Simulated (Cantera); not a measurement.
Predominance diagram of Fe at 1225 K against the partial pressures of O2 and SO2 (log10, bar). Cantera with NASA thermochemical tables; ideal gases at 1 bar, condensed phases pure. Candidates: Fe(γ), FeO(s), FeS(s), Fe2O3(s), Fe3O4(s). Only these pure phases compete in this equilibrium. FeO, FeS: taken at fixed stoichiometry.

### Question
Which phase is stable at these pairs, and which metal-bearing vapour leads over it? (-12.6, -3.4); (-3.2, -11.9); (-3.2, 0); (-7.9, -11.9); (-13.4, -1.7); (-11.1, -13.6); (-1.6, -15.3)

### Answer
```
log p(O2)  log p(SO2)     phase  chief vapour  log p (bar)
---------  ----------  --------  ------------  -----------
-12.6            -3.4    FeO(s)            Fe        -11.9
-3.2            -11.9  Fe2O3(s)           FeO        -15.3
-3.2                0  Fe2O3(s)           FeO        -15.3
-7.9            -11.9  Fe3O4(s)           FeO        -14.3
-13.4            -1.7    FeS(s)            Fe        -13.6
-11.1           -13.6  Fe3O4(s)            Fe        -12.8
-1.6            -15.3  Fe2O3(s)           FeO        -15.7
```
